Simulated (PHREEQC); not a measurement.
0.069 g of hydrous ferric oxide (600 m²/g; 0.2 weak and 0.005 strong sites per Fe, Dzombak-Morel constants, diffuse double layer) in 1 kg of water with 0.01 mol/kgw of an inert sodium salt and 0.0036 mmol/kgw NaAsO2 and 0.011 mmol/kgw NaF, at 25 °C; the pH is set by adding NaOH or the inert anion's acid. The system is closed to oxygen. No CO2 enters from the air. No solid was allowed to form.

Equilibrium calculation in PHREEQC: ion-association model, wateq4f.dat.

| pH | As sorbed (%) | F sorbed (%) | surface charge σ (C/m²) | surface potential ψ (mV) |
|---|---|---|---|---|
| 3 | 80.1 | 78.1 | 0.303 | 200 |
| 3.67 | 91.0 | 82.4 | 0.238 | 189 |
| 4.33 | ___ | 75.6 | ___ | 172 |
| 5 | 95.8 | 58.9 | 0.107 | 149 |
| 5.67 | 96.4 | 35.2 | 0.064 | 123 |
| 6.33 | 96.7 | 15.0 | 0.035 | 94 |
| 7 | 96.7 | 4.6 | ___ | 60 |
| 7.67 | 96.7 | 1.2 | 0.006 | 24 |
| 8.33 | 96.2 | 0.3 | -0.003 | -12 |
| 9 | 94.4 | ___ | ___ | ___ |
| 9.67 | 86.4 | 0.0 | -0.029 | -84 |
| 10.33 | ___ | 0.0 | -0.055 | -115 |
| 11 | 24.8 | 0.0 | -0.099 | -143 |

Question: Some entries are withheld; supply them.

Answer: 
- 4.33, As sorbed (%): 94.5
- 4.33, surface charge σ (C/m²): 0.167
- 7, surface charge σ (C/m²): 0.017
- 9, F sorbed (%): 0.1
- 9, surface charge σ (C/m²): -0.013
- 9, surface potential ψ (mV): -49
- 10.33, As sorbed (%): 61.8

Species that the database lacks are ignored. The oxide is taken as insoluble; below pH 4 it would dissolve.
